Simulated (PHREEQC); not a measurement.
# Brackish or sea water (model solution)

A made-up water analysis in mg/kgw, 25 °C, pH 7.34:

| constituent | mg/kgw |
|---|---|
| Na | 4700 |
| K | 11.9 |
| Ca | 417 |
| Mg | 202 |
| Cl | 7990 |
| S(6) as SO4 | 648 |
| Alkalinity as HCO3 | 86.7 |
| Ba | 2.75 |

Valence states are taken as typed.

All values are PHREEQC results (Pitzer model, pitzer.dat), not measurements.

Precipitation was switched off in this run.

**Question.** Estimate the activity of water.

**Answer.** activity of water 0.993.

**Question.** In which forms is C present?

**Answer.** HCO3- 93 %, CO2 6.9 % of the C.

The solution is supersaturated, for example in Barite, so a real one may precipitate; this is no full list.
